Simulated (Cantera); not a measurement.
A perfectly stirred reactor is fed with C2H4 : O2 : N2 = 0.024 : 0.0032 : 1 (molar parts), equivalence ratio 22, at 1.00 atm; it is held at 1575 K, and followed from long to short residence time.

Model: GRI-Mech 3.0 (53 species, 325 reactions), integrated in Cantera. GRI-Mech 3.0 was tuned for natural gas; its chemistry of ethylene as a main component is partial and can be far from experiment. GRI-Mech 3.0 stops at C3 and has no aromatics, soot or wall deposition, so with more carbon than oxygen in the feed, carbon stays in small species such as C2H2 where larger ones or solid carbon would form.

Question: What does this change do: O2 0.0032 to 0.0012 parts?

Answer: 
| quantity | before | after |
|---|---|---|
| x(C2H4) at τ = 0.410 s | 0.000216 | 0.000247 |
| x(O2) at τ = 0.410 s | 6.64e-5 | 3.00e-5 |
| x(HCO) at τ = 0.410 s | 2.53e-10 | 8.83e-11 |
| x(CH4) at τ = 0.410 s | 0.00110 | 0.000707 |
| x(CH2O) at τ = 0.410 s | 1.05e-7 | 3.85e-8 |
| x(C2H4) at τ = 40.0 ms | 0.000725 | 0.000907 |
| x(O2) at τ = 40.0 ms | 0.000235 | 0.000114 |
| x(HCO) at τ = 40.0 ms | 2.55e-9 | 9.56e-10 |
| x(CH4) at τ = 40.0 ms | 0.00100 | 0.000671 |
| x(CH2O) at τ = 40.0 ms | 5.63e-7 | 2.46e-7 |

Question: What does this change do: temperature 1575 to 1250 K?

Answer: 
```tsv
quantity	before	after
x(C2H4) at τ = 0.410 s	0.000216	0.00513
x(O2) at τ = 0.410 s	6.64e-5	0.000161
x(HCO) at τ = 0.410 s	2.53e-10	3.05e-9
x(CH4) at τ = 0.410 s	0.00110	0.00228
x(CH2O) at τ = 0.410 s	1.05e-7	7.28e-6
x(C2H4) at τ = 40.0 ms	0.000725	0.0108
x(O2) at τ = 40.0 ms	0.000235	0.000419
x(HCO) at τ = 40.0 ms	2.55e-9	2.98e-8
x(CH4) at τ = 40.0 ms	0.00100	0.00168
x(CH2O) at τ = 40.0 ms	5.63e-7	2.91e-5
```
